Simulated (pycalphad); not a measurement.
**Phase fractions of Si-0.83Al-13.9Cu-70.8Mg (at.%)**

Computed with pycalphad from the COST 507 light-alloy database (1999), at 1 atm. These are 1990s assessments: newer ones move some temperatures and phases. The system is extrapolated from its subsystems; higher-order compounds may be missing. Phase fractions are per mole of atoms. Diffusion is slow at the low end, where real alloys seldom reach equilibrium.

```tsv
T (°C)	LIQUID	MG2SI	LAVES_C15	CUMG2	HCP_A3
877	1.000	-	-	-	-
827	0.890	0.110	-	-	-
777	0.810	0.190	-	-	-
727	0.751	0.249	-	-	-
677	0.705	0.295	-	-	-
627	0.670	0.330	-	-	-
577	0.641	0.359	-	-	-
527	…	…	…	-	-
477	0.359	0.419	0.025	0.197	-
427	-	0.434	0.042	0.358	0.166
377	-	0.434	0.041	…	0.165
327	-	0.434	0.041	0.360	0.165
277	-	0.434	0.040	0.362	0.164
227	-	0.434	0.040	0.363	0.164
177	-	0.434	0.039	0.364	0.163
127	-	0.434	0.038	0.365	0.162
77	-	0.434	0.038	0.366	0.162
```

Problem. Fill in the missing entries.

Solution. 
- 527, LIQUID: 0.600
- 527, MG2SI: 0.383
- 527, LAVES_C15: 0.017
- 377, CUMG2: 0.359

Database names, with the compositions (at.%) that they take in these runs: MG2SI: Mg 67 Si 33; LAVES_C15: Cu 45-49 Mg 33 Al 17-22 Si 0; CUMG2: Mg 67 Cu 33. HCP_A3 is hcp.
